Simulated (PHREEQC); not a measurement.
PHREEQC input (ion-association model, wateq4f.dat):

```
SOLUTION 1
  temp 25
  units mmol/kgw
  pH 7 charge
  Cs 2.9
  C(4) 1.3
END
```

Output (species under 1e-10 mol/kgw left out):

```
Initial solution 1.

-----------------------------Solution composition------------------------------

	Elements           Molality       Moles

	C(4)              1.300e-03   1.300e-03
	Cs                2.900e-03   2.900e-03

----------------------------Description of solution----------------------------

                                       pH  =  10.753      Charge balance
                                       pe  =   4.000
                        Activity of water  =   1.000
                 Ionic strength (mol/kgw)  =   3.893e-03
                       Mass of water (kg)  =   1.000e+00
                 Total alkalinity (eq/kg)  =   2.900e-03
                       Total CO2 (mol/kg)  =   1.300e-03
                       Temperature (°C)  =  25.00
                  Electrical balance (eq)  =  -7.729e-16
 Percent error, 100*(Cat-|An|)/(Cat+|An|)  =  -0.00
                               Iterations  =   8
                                  Total H  = 1.110133e+02
                                  Total O  = 5.551072e+01

----------------------------Distribution of species----------------------------

                                               Log       Log       Log    mole V
   Species          Molality    Activity  Molality  Activity     Gamma  cm³/mol

   OH-             6.069e-04   5.668e-04    -3.217    -3.247    -0.030     (0)
   H2O             5.551e+01   9.999e-01     1.744    -0.000     0.000     18.07
C(4)          1.300e-03
   CO3-2           9.931e-04   7.628e-04    -3.003    -3.118    -0.115     (0)
   HCO3-           3.069e-04   2.873e-04    -3.513    -3.542    -0.029     (0)
   CO2             1.140e-08   1.141e-08    -7.943    -7.943     0.000     (0)
Cs            2.900e-03
   Cs+             2.900e-03   2.710e-03    -2.538    -2.567    -0.029     (0)

------------------------------Saturation indices-------------------------------

  Phase               SI** log IAP   log K(298 K,   1 atm)

  CO2(g)           -6.47     -7.94   -1.47  CO2
  H2(g)           -29.51    -32.66   -3.15  H2
  H2O(g)           -1.51     -0.00    1.51  H2O
  O2(g)           -24.18    -27.07   -2.89  O2

**For a gas, SI = log10(fugacity). Fugacity = pressure * phi / 1 atm.
  For ideal gases, phi = 1.
```

No solid was allowed to form. Species that the database lacks are ignored. Rows of some solids may be left out of the saturation table. The pe isn't typed and stays at its default of 4, so the indices of metals, sulfur and redox gases mean little.
